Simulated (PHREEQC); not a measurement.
0.5 mol of Rhodochrosite (MnCO3) is brought to equilibrium with 1 kg of water holding 0.012 mol Na2SO4, at 25 °C under several pressures of CO2. No oxygen is let in. Only these solids could form: Rhodochrosite, Pyrochroite, Mirabilite, Nahcolite, Natron.

Equilibrium calculation in PHREEQC: ion-association model, wateq4f.dat.

**Question.** Predict dissolved Mn (mol/kgw), dissolved C (mol/kgw) at log pCO2 (atm) = -3.5, -1.

**Answer.** 
| log pCO2 (atm) | dissolved Mn (mol/kgw) | dissolved C (mol/kgw) |
|---|---|---|
| -3.5 | 9.35e-5 | 0.000196 |
| -1 | 0.000643 | 0.00466 |
